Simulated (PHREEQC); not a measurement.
PHREEQC input (ion-association model, wateq4f.dat):

```
SOLUTION 1
  temp 25
  units mmol/kgw
  pH 7 charge
  Cl 4.7
  S(6) 45.3
  Fe(2) 1.3
  Mn(2) 44
END
```

Output (species under 1e-08 mol/kgw left out):

```
Initial solution 1.

-----------------------------Solution composition------------------------------

	Elements           Molality       Moles

	Cl                4.700e-03   4.700e-03
	Fe(2)             1.300e-03   1.300e-03
	Mn(2)             4.400e-02   4.400e-02
	S(6)              4.530e-02   4.530e-02

----------------------------Description of solution----------------------------

                                       pH  =   2.706      Charge balance
                                       pe  =   4.000
                        Activity of water  =   0.999
                 Ionic strength (mol/kgw)  =   1.118e-01
                       Mass of water (kg)  =   1.000e+00
                 Total alkalinity (eq/kg)  =  -4.700e-03
                       Temperature (°C)  =  25.00
                  Electrical balance (eq)  =   4.973e-12
 Percent error, 100*(Cat-|An|)/(Cat+|An|)  =   0.00
                               Iterations  =   9
                                  Total H  = 1.110171e+02
                                  Total O  = 5.568742e+01

----------------------------Distribution of species----------------------------

                                               Log       Log       Log    mole V
   Species          Molality    Activity  Molality  Activity     Gamma  cm³/mol

   H+              2.396e-03   1.966e-03    -2.621    -2.706    -0.086      0.00
   H2O             5.551e+01   9.986e-01     1.744    -0.001     0.000     18.07
Cl            4.700e-03
   Cl-             4.510e-03   3.409e-03    -2.346    -2.467    -0.121     (0)
   MnCl+           1.877e-04   1.457e-04    -3.727    -3.837    -0.110     (0)
   FeCl+           1.872e-06   1.453e-06    -5.728    -5.838    -0.110     (0)
   MnCl2           2.113e-07   2.168e-07    -6.675    -6.664     0.011     (0)
Fe(2)         1.300e-03
   Fe+2            7.956e-04   3.087e-04    -3.099    -3.510    -0.411     (0)
   FeSO4           4.941e-04   5.070e-04    -3.306    -3.295     0.011     (0)
   FeHSO4+         8.455e-06   6.552e-06    -5.073    -5.184    -0.111     (0)
   FeCl+           1.872e-06   1.453e-06    -5.728    -5.838    -0.110     (0)
Mn(2)         4.400e-02
   Mn+2            2.703e-02   1.049e-02    -1.568    -1.979    -0.411     (0)
   MnSO4           1.678e-02   1.722e-02    -1.775    -1.764     0.011     (0)
   MnCl+           1.877e-04   1.457e-04    -3.727    -3.837    -0.110     (0)
   MnCl2           2.113e-07   2.168e-07    -6.675    -6.664     0.011     (0)
S(6)          4.530e-02
   SO4-2           2.572e-02   9.235e-03    -1.590    -2.035    -0.445     (0)
   MnSO4           1.678e-02   1.722e-02    -1.775    -1.764     0.011     (0)
   HSO4-           2.296e-03   1.765e-03    -2.639    -2.753    -0.114     (0)
   FeSO4           4.941e-04   5.070e-04    -3.306    -3.295     0.011     (0)
   FeHSO4+         8.455e-06   6.552e-06    -5.073    -5.184    -0.111     (0)

------------------------------Saturation indices-------------------------------

  Phase               SI** log IAP   log K(298 K,   1 atm)

  Birnessite      -26.76     16.84   43.60  MnO2
  H2(g)           -13.41    -16.56   -3.15  H2
  H2O(g)           -1.51     -0.00    1.51  H2O
  Hausmannite     -37.32     23.71   61.03  Mn3O4
  Manganite       -15.20     10.14   25.34  MnOOH
  Melanterite      -3.34     -5.55   -2.21  FeSO4:7H2O
  MnCl2:4H2O       -9.63     -6.92    2.71  MnCl2:4H2O
  MnSO4            -6.68     -4.01    2.67  MnSO4
  Nsutite         -25.72     16.84   42.56  MnO2
  O2(g)           -56.36    -59.26   -2.89  O2
  Pyrochroite     -11.77      3.43   15.20  Mn(OH)2
  Pyrolusite      -24.54     16.84   41.38  MnO2

**For a gas, SI = log10(fugacity). Fugacity = pressure * phi / 1 atm.
  For ideal gases, phi = 1.
```

No solid was allowed to form. Complexes and solids missing from the database can't appear. Rows of some solids may be left out of the saturation table. The pe isn't typed and stays at its default of 4, so the indices of metals, sulfur and redox gases mean little.
